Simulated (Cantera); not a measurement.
Cantera with NASA thermochemical tables; ideal gases at 1 bar, condensed phases pure. Values are per mole of reaction as written; species without (g) are pure solids or liquids, kept so even where they would boil at 1 bar. VO: taken at fixed stoichiometry.

3 V₂O₄ → 2 V₂O₅ + 2 VO, with ΔH° = 316.8 kJ and ΔS° = 28.8 J/K at 300 K.

Problem. How far is the shortcut ΔG° ≈ ΔH°(300 K) − T·ΔS°(300 K) from the full temperature-dependent value at 1650, 1700, 1750, 1800, 1850, 1900 K?

Solution. 
| T (K) | shortcut (kJ) | full (kJ) | difference (kJ) | difference in log10 K | condensed phases |
|---|---|---|---|---|---|
| 1650 | 269.4 | 274.6 | -5.2 | 0.16 | V₂O₄(s), V₂O₅(l), VO(s) |
| 1700 | 267.9 | 270.0 | -2.0 | 0.06 | V₂O₄(s), V₂O₅(l), VO(s) |
| 1750 | 266.5 | 265.4 | 1.1 | -0.03 | V₂O₄(s), V₂O₅(l), VO(s) |
| 1800 | 265.1 | 260.8 | 4.3 | -0.12 | V₂O₄(s), V₂O₅(l), VO(s) |
| 1850 | 263.6 | 262.4 | 1.3 | -0.04 | V₂O₄(l), V₂O₅(l), VO(s) |
| 1900 | 262.2 | 267.2 | -5.0 | 0.14 | V₂O₄(l), V₂O₅(l), VO(s) |
The shortcut ignores heat capacities and the phase changes listed.
